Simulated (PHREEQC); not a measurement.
Part of a PHREEQC output (ion-association model, phreeqc.dat) (species under 1e-09 mol/kgw left out):

```
Initial solution 1.

-----------------------------Solution composition------------------------------

	Elements           Molality       Moles

	F                 9.340e-01   9.340e-01
	N(-3)             2.400e-02   2.400e-02
	Si                1.210e-01   1.210e-01

----------------------------Description of solution----------------------------

                                       pH  =   0.768      Charge balance
                                       pe  =   4.000
    Specific Conductance (µS/cm,  25°C)  = 58397
                        Density (g/cm³)  =   1.01049
                               Volume (L)  =   1.01140
                        Activity of water  =   0.990
                 Ionic strength (mol/kgw)  =   3.653e-01
                       Mass of water (kg)  =   1.000e+00
                 Total alkalinity (eq/kg)  =  -9.100e-01
                       Temperature (°C)  =  25.00
                  Electrical balance (eq)  =  -5.337e-10
 Percent error, 100*(Cat-|An|)/(Cat+|An|)  =  -0.00
                               Iterations  =   9
                                  Total H  = 1.115344e+02
                                  Total O  = 5.550622e+01

----------------------------Distribution of species----------------------------

                                               Log       Log       Log    mole V
   Species          Molality    Activity  Molality  Activity     Gamma  cm³/mol

   H+              2.203e-01   1.708e-01    -0.657    -0.768    -0.111      0.00
   H2O             5.551e+01   9.903e-01     1.744    -0.004     0.000     18.07
F             9.340e-01
   HF              2.046e-01   2.226e-01    -0.689    -0.652     0.037     12.50
   SiF6-2          1.210e-01   2.911e-02    -0.917    -1.536    -0.619     44.73
   F-              1.321e-03   8.691e-04    -2.879    -3.061    -0.182     -0.78
   HF2-            1.016e-03   7.423e-04    -2.993    -3.129    -0.136     22.60
N(-3)         2.400e-02
   NH4+            2.400e-02   1.493e-02    -1.620    -1.826    -0.206     18.33
Si            1.210e-01
   SiF6-2          1.210e-01   2.911e-02    -0.917    -1.536    -0.619     44.73

------------------------------Saturation indices-------------------------------

  Phase               SI** log IAP   log K(298 K,   1 atm)

  Chalcedony       -6.74    -10.29   -3.55  SiO2
  H2(g)            -9.58    -12.69   -3.10  H2
  H2O(g)           -1.51     -0.00    1.50  H2O
  NH3(g)          -12.10    -10.30    1.80  NH3
  O2(g)           -64.13    -67.02   -2.89  O2
  Quartz           -6.31    -10.29   -3.98  SiO2
  SiO2(a)          -7.58    -10.29   -2.71  SiO2

**For a gas, SI = log10(fugacity). Fugacity = pressure * phi / 1 atm.
  For ideal gases, phi = 1.
```

Question: What share of the F does its main species hold, and what mean charge does dissolved F carry?

Answer: SiF6-2 holds 78 % of the F; over all its species the charge per F is -0.26.

This is a speciation only: nothing precipitates in the calculation. SiF6-2 is the database's only silicon fluoride. Rows of some solids may be left out of the saturation table. The pe isn't typed and stays at its default of 4, so the indices of metals, sulfur and redox gases mean little. The printed conductance leaves out ions that have no diffusion coefficient in the database.
